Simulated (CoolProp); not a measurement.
The fluid at 404.28 K and 0.952 MPa expands adiabatically to 0.315 MPa with isentropic efficiency 0.9. The same conditions are run with several fluids, on thermodynamics alone (safety and materials aside).

The numbers come from the reference Helmholtz-energy equation of state of each fluid (n-pentane: Thol 2019; R404A: Lemmon 2003; oxygen: Schmidt 1985; CF3OCH3 (HFE-143m): Akasaka 2012; R115: Lemmon 2016) in CoolProp. Blends and air are pseudo-pure fits.

Task: Rank n-pentane, R404A, oxygen, CF3OCH3 (HFE-143m), R115 by work (kJ/kg), highest first.

Result: oxygen (89.8), n-pentane (39.0), R404A (31.4), CF3OCH3 (HFE-143m) (30.1), R115 (19.9)

| fluid | final temperature (K) | final density (kg/m³) |
|---|---|---|
| n-pentane | 375.7 | 7.85 |
| R404A | 369.3 | 10.3 |
| oxygen | 307.1 | 3.95 |
| CF3OCH3 (HFE-143m) | 370.6 | 10.6 |
| R115 | 376.3 | 16.0 |

Above 300 K oxygen's equation is extrapolated.
